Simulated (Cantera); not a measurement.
Feed: 1 mol Al(CH3)3, 0.89 mol N2O, 76 mol N2.

Method: chemical equilibrium by Gibbs-energy minimisation in Cantera with the NASA 1993 tables (ideal gas, pure condensed phases). Candidate condensed phases: Al, AlN, Al2O3, C, C6H6, C7H8, C8H18, H2O; 148 gas species. The feed counts by its element totals alone. Mutual solubility and eutectic melting of coexisting phases are not modelled. Kinetics and transport are ignored.

**Question.** What condenses at these points (T in °C, P in Pa): (1150, 400); (1000, 2500); (1075, 160); (925, 400); (1150, 16000)?

**Answer.** 
```tsv
T (°C)	P in Pa	condensed phases	Al condensed (%)
1150	400	AlN + C	100.0
1000	2500	AlN + Al2O3 + C	100.0
1075	160	AlN + C	100.0
925	400	AlN + Al2O3 + C	100.0
1150	16000	AlN + C	100.0
```
